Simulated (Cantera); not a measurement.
Feed: 1 mol SiC, 0.015 mol CO2, 240 mol N2, equilibrated at 1650 K and 13300 Pa.

Method: chemical equilibrium by Gibbs-energy minimisation in Cantera with the NASA 1993 tables (ideal gas, pure condensed phases). Candidate condensed phases: C, Si, SiC, SiO2, Si2N2O, Si3N4; 34 gas species. Mutual solubility and eutectic melting of coexisting phases are not modelled. Equilibrium is a limit: real reactors are often held back by kinetics, nucleation or transport.

Base state: N2 1.000, CO 0.000123 (mole fractions); condensed: SiC(s) + Si3N4(s).

### Question
What changes in the equilibrium state with this change: CO2 from 0.015 to 0.93 mol?

### Answer
```csv
species,before,after
N2,1.000,0.994
CO,0.000123,0.00641
SiO,2.46e-6,4.96e-5
"SiC(s), mol",0.986,0.384
"Si3N4(s), mol",0.00460,0
"Si2N2O(s), mol",0,0.302
```
